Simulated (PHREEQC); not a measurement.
A made-up water analysis in mmol/kgw, 25 °C, pH 3.8, pe 12.1:

| constituent | mmol/kgw |
|---|---|
| Na | 9.87 |
| K | 1.44 |
| Ca | 5.97 |
| Mg | 3.99 |
| Cl | 7.37 |
| S(6) | 11.8 |
| Zn | 0.455 |
| Ba | 0.02 |
| Fe(3) | 0.0176 |
| Pb | 0.094 |
| Cu(2) | 0.016 |

Valence states are taken as typed.

Equilibrium calculation in PHREEQC: ion-association model, phreeqc.dat.

Each row changes one thing in this solution. No solid was allowed to form.

| case | ionic strength (mol/kgw) | SO4-2 (mol/kgw) | Ca+2 (mol/kgw) | Mg+2 (mol/kgw) | CaSO4 (mol/kgw) | MgSO4 (mol/kgw) | SI of Gypsum (CaSO4:2H2O) | SI of Anglesite (PbSO4) |
|---|---|---|---|---|---|---|---|---|
| as made | 0.0412 | 0.00839 | 0.00439 | 0.00269 | 0.00157 | 0.00130 | -0.47 | +0.70 |
| Fe(3) from 0.0176 to 0.0088 mmol/kgw | 0.0412 | 0.00839 | 0.00439 | 0.00269 | 0.00157 | 0.00130 | -0.47 | +0.70 |
| temperature from 25 to 90 °C at the same typed pH | 0.0361 | 0.00695 | 0.00428 | 0.00166 | ? | 0.00233 | -0.40 | +0.27 |
| Ba from 0.02 to 0.06 mmol/kgw | 0.0412 | 0.00837 | 0.00440 | 0.00269 | 0.00157 | ? | -0.47 | +0.70 |
| all concentrations times 3 at the same typed pH | 0.112 | 0.0219 | 0.0118 | 0.00701 | 0.00609 | 0.00499 | +0.13 | +1.21 |

**Question.** Fill in the missing entries.

**Answer.** 
- temperature from 25 to 90 °C at the same typed pH, CaSO4 (mol/kgw): 0.00168
- Ba from 0.02 to 0.06 mmol/kgw, MgSO4 (mol/kgw): 0.00129

Some of these states are supersaturated (in Barite, Anglesite, for instance). Constants without temperature data keep their 25 °C values here.
